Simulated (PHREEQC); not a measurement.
Hard or scaling water (model solution)

Dissolve 0.1 mol CaCl2 and 0.0012 mol Na2SO4 per kg of water at 25 °C. Closed to the air; pH follows from the charge balance.

Model: ion-association model, phreeqc.dat, run in PHREEQC.

Problem. Give the saturation index SI = log(IAP/K) of Gypsum (CaSO4:2H2O), Halite (NaCl), before anything precipitates. Which could form?

Solution. Gypsum -0.83; Halite -5.19. All of them are undersaturated.

A positive SI says that a solid can form, not how fast.
